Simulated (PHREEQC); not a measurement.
PHREEQC input (Pitzer model, pitzer.dat):

```
SOLUTION 1
  temp 23
  units mol/kgw
  pH 7 charge
  K 4.7
  Cl 4.2
  Na 4.2
END
```

Output (species under 1e-08 mol/kgw left out):

```
Initial solution 1.

-----------------------------Solution composition------------------------------

	Elements           Molality       Moles

	Cl                4.200e+00   4.200e+00
	K                 4.700e+00   4.700e+00
	Na                4.200e+00   4.200e+00

----------------------------Description of solution----------------------------

                                       pH  =  15.353      Charge balance
                                       pe  =   4.000
    Specific Conductance (µS/cm,  23°C)  = 432037
                        Density (g/cm³)  =   1.26001
                               Volume (L)  =   1.19773
                        Activity of water  =   0.629
                 Ionic strength (mol/kgw)  =   8.900e+00
                       Mass of water (kg)  =   1.000e+00
                 Total alkalinity (eq/kg)  =   4.700e+00
                       Temperature (°C)  =  23.00
                  Electrical balance (eq)  =  -1.004e-08
 Percent error, 100*(Cat-|An|)/(Cat+|An|)  =  -0.00
                               Iterations  =  14
                         Gamma iterations  =   5
                      Osmotic coefficient  =   1.44470
                         Density of water  =   0.99754
                                  Total H  = 1.157124e+02
                                  Total O  = 6.020622e+01

----------------------------Distribution of species----------------------------

                                                    MacInnes  MacInnes
                                MacInnes       Log       Log       Log    mole V
   Species          Molality    Activity  Molality  Activity     Gamma  cm³/mol

   OH-             4.700e+00   1.229e+01     0.672     1.090     0.418      8.25
   H2O             5.551e+01   6.292e-01     1.744    -0.201     0.000     18.06
Cl            4.200e+00
   Cl-             4.200e+00   2.880e+00     0.623     0.459    -0.164     20.44
K             4.700e+00
   K+              4.700e+00   5.776e+00     0.672     0.762     0.090     13.42
Na            4.200e+00
   Na+             4.200e+00   4.671e+00     0.623     0.669     0.046      1.81

------------------------------Saturation indices-------------------------------

  Phase               SI** log IAP   log K(296 K,   1 atm)

  H2O(g)           -1.76     -0.20    1.55  H2O
  Halite           -0.45      1.13    1.58  NaCl
  Sylvite           0.34      1.22    0.88  KCl

**For a gas, SI = log10(fugacity). Fugacity = pressure * phi / 1 atm.
  For ideal gases, phi = 1.
```

This is a speciation only: nothing precipitates in the calculation. Saturation is exceeded, for instance for Sylvite; the values hold only as long as no solid forms. In brines, pH and single-ion activities rest on the MacInnes convention. Rows of some solids may be left out of the saturation table. The pe isn't typed and stays at its default of 4, so the indices of metals, sulfur and redox gases mean little.
